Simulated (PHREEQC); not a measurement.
Predominance of Cu at 10 °C: total Cu 0.001 mol/kgw, F 0.0024, in an inert sodium salt; pH is set by adding NaOH or an inert acid, and the ionic strength runs from 0.021 to 0.15 mol/kgw over the map. No CO2 enters from the air. The second axis is pe, inside the stability field of water, with full redox equilibrium. Solids allowed: Tenorite, CuF2:2H2O, CuMetal, Cuprite. Others were left out.  Each point names the form that holds most of the Cu.

Model: ion-association model, wateq4f.dat, run in PHREEQC.

Problem. At pe = 5, how does the predominant form change with pH (grid from 1 to 13, step 1)?

Solution. Cu+2 at pH 1 to 4; Cuprite (solid) at pH 5 to 6; Tenorite (solid) at pH 7 to 13.

Problem. At pe = -4, how does the predominant form change with pH (grid from 5 to 13, step 1)?

Solution. CuMetal (solid) at pH 5 to 12; Cuprite (solid) at pH 13.

Phases and species missing from the database can't appear, and slow reactions may keep a real system off this map. Away from 25 °C the constants follow the database's enthalpies or fits; those with neither stay at their 25 °C values.
